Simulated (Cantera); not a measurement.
An isothermal, constant-pressure homogeneous reactor starts with 0.287 % C2H6, 4.20 % O2, 95.5 % N2, at 1498 K and 1.80 bar.

Detailed kinetics in Cantera: GRI-Mech 3.0 (53 species, 325 reactions).

x: mole fraction; the columns are a selection and need not sum to one.

| t (s) | x C2H6 | x O2 | x H2 | x CH2O | x CH3 | x H2O | x H2O2 |
|---|---|---|---|---|---|---|---|
| 0.000400 | <1e-12 | 0.0326 | ___ | <1e-12 | <1e-12 | 0.00818 | 1.59e-7 |
| 0.00133 | <1e-12 | 0.0321 | ___ | <1e-12 | <1e-12 | 0.00844 | 6.33e-8 |
| 0.00443 | <1e-12 | 0.0320 | ___ | <1e-12 | <1e-12 | 0.00854 | 1.52e-8 |
| 0.0147 | <1e-12 | 0.0319 | ___ | <1e-12 | <1e-12 | 0.00857 | 2.74e-9 |
| 0.0490 | <1e-12 | 0.0319 | ___ | <1e-12 | <1e-12 | 0.00858 | 6.57e-10 |
| 0.163 | <1e-12 | 0.0319 | 6.67e-8 | <1e-12 | <1e-12 | 0.00858 | 4.25e-10 |
| 0.543 | <1e-12 | 0.0319 | 6.63e-8 | <1e-12 | <1e-12 | 0.00858 | 4.23e-10 |
| 1.81 | <1e-12 | 0.0319 | 6.63e-8 | <1e-12 | <1e-12 | 0.00858 | 4.23e-10 |
| 6.01 | <1e-12 | 0.0319 | 6.63e-8 | <1e-12 | <1e-12 | 0.00858 | 4.23e-10 |
| 20.0 | <1e-12 | 0.0319 | 6.63e-8 | <1e-12 | <1e-12 | 0.00858 | 4.23e-10 |

**Question.** What belongs in the gaps?

**Answer.** 
- 0.000400, x H2: 9.66e-5
- 0.00133, x H2: 2.40e-5
- 0.00443, x H2: 3.71e-6
- 0.0147, x H2: 5.07e-7
- 0.0490, x H2: 1.06e-7
